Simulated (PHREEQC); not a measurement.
## Alkaline etch or developer: an equilibrium model

Make-up at 20 °C: 0.17 mol NH3 and 0.025 mol NaAlO2 per kg of water. It is in equilibrium with CO2 at log p = -1 (atm). Otherwise closed; pH follows from the charge balance.

All values are PHREEQC results (ion-association model, phreeqc.dat), not measurements.

**Question.** Give the saturation index SI = log(IAP/K) of Al(OH)3(a) (Al(OH)3), Gibbsite (Al(OH)3), before anything precipitates. Which could form?

**Answer.** Al(OH)3(a) +2.45; Gibbsite +5.18. Supersaturated: Al(OH)3(a), Gibbsite. (pH 7.88.)

Carbamate, which ammonia and carbonate form, is missing from the database.
